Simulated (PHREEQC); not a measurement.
Predominance of Ca at 25 °C: total Ca 5e-05 mol/kgw, in an inert sodium salt; pH is set by adding NaOH or an inert acid, and the ionic strength runs from 0.10 to 0.42 mol/kgw over the map. No CO2 enters from the air. The second axis is log10 of total P in mol/kgw; Ca is present as Ca, under 0.21 atm of O2. Only these solids could form: Portlandite, Hydroxyapatite.  Each point names the form that holds most of the Ca.

Model: ion-association model, wateq4f.dat, run in PHREEQC.

```
log total P | pH from 1 to 9 in steps of 0.67
  -1.2 | aaaaaaaaacbbb
 -1.53 | aaaaaaaaaabbb
 -1.87 | aaaaaaaaaabbb
  -2.2 | aaaaaaaaaabbb
 -2.53 | aaaaaaaaaaabb
 -2.87 | aaaaaaaaaaabb
  -3.2 | aaaaaaaaaaabb
 -3.53 | aaaaaaaaaaaab
 -3.87 | aaaaaaaaaaaab
  -4.2 | aaaaaaaaaaaab
 -4.53 | aaaaaaaaaaaaa
 -4.87 | aaaaaaaaaaaaa
  -5.2 | aaaaaaaaaaaaa
```

Key: a = Ca+2, b = Hydroxyapatite (solid), c = CaHPO4 (aq).

Phases and species missing from the database can't appear, and slow reactions may keep a real system off this map. H3PO4, which wateq4f.dat lacks, is added to it with the constant of phreeqc.dat.
